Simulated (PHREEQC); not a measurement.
PHREEQC input (ion-association model, wateq4f.dat):

```
SOLUTION 1
  temp 25
  units mmol/kgw
  pH 7 charge
  Cl 90
  Cd 45
END
```

Output (species under 1e-08 mol/kgw left out):

```
Initial solution 1.

-----------------------------Solution composition------------------------------

	Elements           Molality       Moles

	Cd                4.500e-02   4.500e-02
	Cl                9.000e-02   9.000e-02

----------------------------Description of solution----------------------------

                                       pH  =   5.543      Charge balance
                                       pe  =   4.000
                        Activity of water  =   0.998
                 Ionic strength (mol/kgw)  =   6.716e-02
                       Mass of water (kg)  =   1.000e+00
                 Total alkalinity (eq/kg)  =  -2.025e-17
                       Temperature (°C)  =  25.00
                  Electrical balance (eq)  =  -1.333e-15
 Percent error, 100*(Cat-|An|)/(Cat+|An|)  =  -0.00
                               Iterations  =   9
                                  Total H  = 1.110124e+02
                                  Total O  = 5.550622e+01

----------------------------Distribution of species----------------------------

                                               Log       Log       Log    mole V
   Species          Molality    Activity  Molality  Activity     Gamma  cm³/mol

   H+              3.404e-06   2.865e-06    -5.468    -5.543    -0.075      0.00
   H2O             5.551e+01   9.983e-01     1.744    -0.001     0.000     18.07
Cd            4.500e-02
   CdCl+           2.783e-02   2.237e-02    -1.556    -1.650    -0.095     (0)
   Cd+2            1.311e-02   5.481e-03    -1.882    -2.261    -0.379     (0)
   CdCl2           3.926e-03   3.987e-03    -2.406    -2.399     0.007     (0)
   CdCl3-          1.337e-04   1.075e-04    -3.874    -3.968    -0.095     (0)
   CdOHCl          3.171e-06   3.221e-06    -5.499    -5.492     0.007     (0)
   CdOH+           1.976e-07   1.589e-07    -6.704    -6.799    -0.095     (0)
   Cd2OH+3         3.035e-08   4.265e-09    -7.518    -8.370    -0.852     (0)
Cl            9.000e-02
   Cl-             5.392e-02   4.275e-02    -1.268    -1.369    -0.101     (0)
   CdCl+           2.783e-02   2.237e-02    -1.556    -1.650    -0.095     (0)
   CdCl2           3.926e-03   3.987e-03    -2.406    -2.399     0.007     (0)
   CdCl3-          1.337e-04   1.075e-04    -3.874    -3.968    -0.095     (0)
   CdOHCl          3.171e-06   3.221e-06    -5.499    -5.492     0.007     (0)

------------------------------Saturation indices-------------------------------

  Phase               SI** log IAP   log K(298 K,   1 atm)

  Cd(gamma)       -23.85    -10.26   13.59  Cd
  Cd(OH)2          -4.83      8.82   13.65  Cd(OH)2
  Cd(OH)2(a)       -4.91      8.82   13.73  Cd(OH)2
  CdCl2            -4.32     -5.00   -0.68  CdCl2
  CdCl2:2.5H2O     -3.06     -5.00   -1.94  CdCl2:2.5H2O
  CdCl2:H2O        -3.29     -5.00   -1.71  CdCl2:H2O
  CdMetal         -23.75    -10.26   13.49  Cd
  CdOHCl           -1.61      1.91    3.52  CdOHCl
  H2(g)           -19.09    -22.24   -3.15  H2
  H2O(g)           -1.51     -0.00    1.51  H2O
  Monteponite      -4.95      8.82   13.77  CdO
  O2(g)           -45.02    -47.91   -2.89  O2

**For a gas, SI = log10(fugacity). Fugacity = pressure * phi / 1 atm.
  For ideal gases, phi = 1.
```

This is a speciation only: nothing precipitates in the calculation. Species that the database lacks are ignored. Rows of some solids may be left out of the saturation table. The pe isn't typed and stays at its default of 4, so the indices of metals, sulfur and redox gases mean little.
